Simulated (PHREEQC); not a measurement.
Predominance of Cu at 25 °C: total Cu 6e-06 mol/kgw, in an inert sodium salt; pH is set by adding NaOH or an inert acid, and the ionic strength runs from 0.0010 to 0.53 mol/kgw over the map. No CO2 enters from the air. The second axis is log10 of total C(4) in mol/kgw; Cu is present as Cu(2), under 0.21 atm of O2. Only these solids could form: Tenorite, Malachite.  Each point names the form that holds most of the Cu.

Equilibrium calculation in PHREEQC: ion-association model, wateq4f.dat.

```
log total C(4) | pH from 4 to 13 in steps of 0.75
    -1 | B  B  E  E  F  F  G  G  A  A  A  A  C
 -1.42 | B  B  E  E  F  D  D  A  A  A  A  A  C
 -1.83 | B  B  B  E  F  D  A  A  A  A  A  A  C
 -2.25 | B  B  B  B  D  D  A  A  A  A  A  A  C
 -2.67 | B  B  B  B  D  A  A  A  A  A  A  A  C
 -3.08 | B  B  B  B  A  A  A  A  A  A  A  A  C
  -3.5 | B  B  B  B  A  A  A  A  A  A  A  A  C
 -3.92 | B  B  B  B  A  A  A  A  A  A  A  A  C
 -4.33 | B  B  B  B  A  A  A  A  A  A  A  A  C
 -4.75 | B  B  B  B  A  A  A  A  A  A  A  A  C
 -5.17 | B  B  B  B  A  A  A  A  A  A  A  A  C
 -5.58 | B  B  B  B  A  A  A  A  A  A  A  A  C
    -6 | B  B  B  B  A  A  A  A  A  A  A  A  C
```

Key: A = Tenorite (solid), B = Cu+2, C = Cu(OH)4-2, D = Malachite (solid), E = CuHCO3+, F = CuCO3 (aq), G = Cu(CO3)2-2.

Phases and species missing from the database can't appear, and slow reactions may keep a real system off this map.
